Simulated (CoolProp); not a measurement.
A single-stage vapour-compression cycle with the fluid: evaporating at 211.15 K (dew point), condensing at 253.15 K (bubble point), superheat 2 K, subcooling 2 K, compressor efficiency 0.85, no pressure losses. The same conditions are run with several fluids, on thermodynamics alone (safety and materials aside).

Computed with CoolProp (reference Helmholtz-energy equation of state of each fluid (ethylene: Smukala 2000; R1234yf: Lemmon 2022; hydrogen chloride: Thol 2018; R115: Lemmon 2016; fluoroethane (R161): Wu 2012; C2F6 (R116): Lemmon 2006)).

Q: Rank ethylene, R1234yf, hydrogen chloride, R115, fluoroethane (R161), C2F6 (R116) by cooling COP, highest first.

A: fluoroethane (R161) (3.68), R1234yf (3.65), R115 (3.55), hydrogen chloride (3.41), ethylene (3.15), C2F6 (R116) (3.12)

```
fluid                pressure ratio  discharge temperature (K)  refrigerating effect (kJ/kg)  volumetric capacity (kJ/m³)
-------------------  --------------  -------------------------  ----------------------------  ---------------------------
ethylene                       3.61                      296.6                           299                         3780
R1234yf                        8.10                      269.7                           151                          183
hydrogen chloride              4.62                      345.4                           349                         2450
R115                           6.91                      260.8                          97.5                          278
fluoroethane (R161)            7.52                      306.5                           373                          291
C2F6 (R116)                    4.69                      258.3                          68.4                         1290
```
